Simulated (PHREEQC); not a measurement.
0.7 g of hydrous ferric oxide (600 m²/g; 0.2 weak and 0.005 strong sites per Fe, Dzombak-Morel constants, diffuse double layer) in 1 kg of water with 0.005 mol/kgw of an inert sodium salt and 0.0019 mmol/kgw Na2SO4, 0.012 mmol/kgw SrCl2 and 3.4 mmol/kgw CdCl2, at 25 °C; the pH is set by adding NaOH or the inert anion's acid. O2 is buffered at 0.21 atm. No CO2 enters from the air. No solid was allowed to form.

Base run: PHREEQC, ion-association model, wateq4f.dat. Each further column changes one thing. The table gives S sorbed (%).

| pH | base | no electrostatic term (-no_edl) | background salt from 0.005 to 0.0005 mol/kgw | oxide from 0.7 to 3.5 g/kgw |
|---|---|---|---|---|
| 3 | 100.0 | 0.2 | 100.0 | 100.0 |
| 3.67 | 100.0 | 0.2 | 100.0 | 100.0 |
| 4.33 | 100.0 | 0.2 | 100.0 | 100.0 |
| 5.67 | 98.4 | 0.2 | ? | 99.7 |
| 6.33 | 89.9 | 0.2 | 91.7 | 97.9 |
| 7 | 74.4 | 0.1 | ? | 91.8 |
| 7.67 | 51.5 | 0.0 | ? | 71.7 |
| 8.33 | 21.7 | 0.0 | 24.1 | 24.1 |
| 9.67 | 1.2 | 0.0 | 1.3 | 0.1 |
| 10.33 | 0.2 | 0.0 | 0.2 | 0.0 |
| 11 | 0.0 | 0.0 | 0.0 | 0.0 |

### Question
Complete the blanks.

### Answer

- 5.67, background salt from 0.005 to 0.0005 mol/kgw: 98.8
- 7, background salt from 0.005 to 0.0005 mol/kgw: 77.6
- 7.67, background salt from 0.005 to 0.0005 mol/kgw: 55.1

In at least one series the solution becomes supersaturated in solids that the run did not let form, among them Cd(OH)2, CdOHCl. The oxide is taken as insoluble; below pH 4 it would dissolve.
